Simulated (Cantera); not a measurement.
Charge: 1 mol SiH4, a varied amount of NO, 53 mol N2, equilibrated at 0.353 Torr.

Cantera equilibrium calculation (NASA polynomials, part measured and part estimated; ideal gas, pure solids and liquids). Candidate condensed phases: H2O, Si, SiO2, Si2N2O, Si3N4; 35 gas species. Mutual solubility and eutectic melting of coexisting phases are not modelled. The tables hold silica as quartz up to 1696 K and as liquid above; real silica turns to tridymite and cristobalite and melts near 1996 K. Kinetics and transport are ignored.

Q: What condenses at these points (T in K, n(NO) in mol): (1575, 0.57); (1200, 1.3); (1800, 0.57); (1800, 1.3); (1125, 5.5); (1500, 0.57); (975, 3.4); (975, 0.57)?

A: 
```json
[
 {"T (K)": "1575", "n(NO) in mol": "0.57", "condensed phases": "Si2N2O + Si3N4", "Si condensed (%)": "56.0"},
 {"T (K)": "1200", "n(NO) in mol": "1.3", "condensed phases": "SiO2 + Si2N2O", "Si condensed (%)": "100.0"},
 {"T (K)": "1800", "n(NO) in mol": "0.57", "condensed phases": "Si", "Si condensed (%)": "2.6"},
 {"T (K)": "1800", "n(NO) in mol": "1.3", "condensed phases": "gas only", "Si condensed (%)": "0.0"},
 {"T (K)": "1125", "n(NO) in mol": "5.5", "condensed phases": "SiO2", "Si condensed (%)": "100.0"},
 {"T (K)": "1500", "n(NO) in mol": "0.57", "condensed phases": "Si2N2O", "Si condensed (%)": "86.0"},
 {"T (K)": "975", "n(NO) in mol": "3.4", "condensed phases": "SiO2", "Si condensed (%)": "100.0"},
 {"T (K)": "975", "n(NO) in mol": "0.57", "condensed phases": "SiO2 + Si2N2O", "Si condensed (%)": "100.0"}
]
```
